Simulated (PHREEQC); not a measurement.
Acid rinse or clean

Make-up at 10 °C: 0.023 mol HF, 0.003 mol CaCl2 and 8.4e-05 mol MnSO4 per kg of water. Closed to the air; pH follows from the charge balance.

Computed with PHREEQC (ion-association model, wateq4f.dat).

Problem. Give the saturation index SI = log(IAP/K) of Gypsum (CaSO4:2H2O), Fluorite (CaF2), before anything precipitates. Which could form?

Solution. Gypsum -2.55; Fluorite +3.19. Supersaturated: Fluorite. (pH 2.41.)

wateq4f.dat counts part of the HF as a dimer, H2F2, which phreeqc.dat doesn't know; its constant is uncertain. Constants without temperature data keep their 25 °C values here.
